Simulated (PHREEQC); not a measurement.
Consider water at 25 °C with 1.1 mmol/kgw HF, 0.046 mmol/kgw NaF and 0.45 mmol/kgw H4SiO4. Closed to the air; pH follows from the charge balance.

All values are PHREEQC results (ion-association model, wateq4f.dat), not measurements.

**Question.** Give the saturation index SI = log(IAP/K) of Quartz (SiO2), Chalcedony (SiO2), SiO2(a) (SiO2), before anything precipitates. Which could form?

**Answer.** Quartz +0.63; Chalcedony +0.20; SiO2(a) -0.64. Supersaturated: Quartz, Chalcedony. (pH 3.25.)

SiF6-2 is the database's only silicon fluoride.
